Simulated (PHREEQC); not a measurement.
**Arsenic or selenium liquor**

Consider water at 10 °C with 20 mmol/kgw Na2SeO3, 110 mmol/kgw NH3 and 0.27 mmol/kgw FeCl3. Closed to the air; pH follows from the charge balance.

The numbers come from PHREEQC with the ion-association model, wateq4f.dat.

### Question
Give the saturation index SI = log(IAP/K) of Goethite (FeOOH), Hematite (Fe2O3), before anything precipitates. Which could form?

### Answer
Goethite +8.12; Hematite +18.17. Supersaturated: Goethite, Hematite. (pH 11.50.)

At this temperature some constants are extrapolated from 25 °C, and those without enthalpy data are left unchanged.
